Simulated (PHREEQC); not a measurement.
PHREEQC input (ion-association model, wateq4f.dat):

```
SOLUTION_SPECIES
  PO4-3 + 3H+ = H3PO4  # constants of phreeqc.dat
    -log_k 21.721
    -delta_h -10.1 kJ
SOLUTION 1
  temp 20
  units mol/kgw
  pH 7 charge
  P 0.17
  Na 0.34
  C(4) 1 CO2(g) -3.4
END
```

Output (species under 1e-10 mol/kgw left out):

```
Initial solution 1.

-----------------------------Solution composition------------------------------

	Elements           Molality       Moles

	C(4)              2.745e-03   2.745e-03  Equilibrium with CO2(g)
	Na                3.400e-01   3.400e-01
	P                 1.700e-01   1.700e-01

----------------------------Description of solution----------------------------

                                       pH  =   8.412      Charge balance
                                       pe  =   4.000
                        Activity of water  =   0.992
                 Ionic strength (mol/kgw)  =   4.656e-01
                       Mass of water (kg)  =   1.000e+00
                 Total alkalinity (eq/kg)  =   1.700e-01
                       Total CO2 (mol/kg)  =   2.745e-03
                       Temperature (°C)  =  20.00
                  Electrical balance (eq)  =  -2.936e-13
 Percent error, 100*(Cat-|An|)/(Cat+|An|)  =  -0.00
                               Iterations  =  13
                                  Total H  = 1.111879e+02
                                  Total O  = 5.619444e+01

----------------------------Distribution of species----------------------------

                                               Log       Log       Log    mole V
   Species          Molality    Activity  Molality  Activity     Gamma  cm³/mol

   OH-             2.718e-06   1.740e-06    -5.566    -5.759    -0.194     (0)
   H+              5.036e-09   3.868e-09    -8.298    -8.412    -0.115      0.00
   H2O             5.551e+01   9.916e-01     1.744    -0.004     0.000     18.05
C(4)          2.745e-03
   HCO3-           2.379e-03   1.660e-03    -2.624    -2.780    -0.156     (0)
   NaHCO3          1.906e-04   2.122e-04    -3.720    -3.673     0.047     (0)
   NaCO3-          8.483e-05   5.918e-05    -4.071    -4.228    -0.156     (0)
   CO3-2           7.627e-05   1.807e-05    -4.118    -4.743    -0.625     (0)
   CO2             1.401e-05   1.560e-05    -4.853    -4.807     0.047     (0)
Na            3.400e-01
   Na+             3.190e-01   2.273e-01    -0.496    -0.643    -0.147     (0)
   NaHPO4-         2.071e-02   1.445e-02    -1.684    -1.840    -0.156     (0)
   NaHCO3          1.906e-04   2.122e-04    -3.720    -3.673     0.047     (0)
   NaCO3-          8.483e-05   5.918e-05    -4.071    -4.228    -0.156     (0)
P             1.700e-01
   HPO4-2          1.462e-01   3.260e-02    -0.835    -1.487    -0.652     (0)
   NaHPO4-         2.071e-02   1.445e-02    -1.684    -1.840    -0.156     (0)
   H2PO4-          2.995e-03   2.090e-03    -2.524    -2.680    -0.156     (0)
   PO4-3           1.005e-04   3.432e-06    -3.998    -5.464    -1.466     (0)
   H3PO4           1.006e-09   1.120e-09    -8.997    -8.951     0.047     (0)

------------------------------Saturation indices-------------------------------

  Phase               SI** log IAP   log K(293 K,   1 atm)

  CO2(g)           -3.40     -4.81   -1.41  CO2
  H2(g)           -24.82    -27.95   -3.13  H2
  H2O(g)           -1.65     -0.00    1.64  H2O
  Nahcolite        -2.83     -3.42   -0.59  NaHCO3
  Natron           -4.56     -6.07   -1.51  Na2CO3:10H2O
  O2(g)           -35.27    -38.12   -2.85  O2
  Thermonatrite    -6.19     -6.03    0.16  Na2CO3:H2O
  Trona            -8.89     -9.46   -0.57  NaHCO3:Na2CO3:2H2O

**For a gas, SI = log10(fugacity). Fugacity = pressure * phi / 1 atm.
  For ideal gases, phi = 1.
```

Precipitation was switched off in this run. H3PO4, which wateq4f.dat lacks, is added to it with the constant of phreeqc.dat. Rows of some solids may be left out of the saturation table. The pe isn't typed and stays at its default of 4, so the indices of metals, sulfur and redox gases mean little.
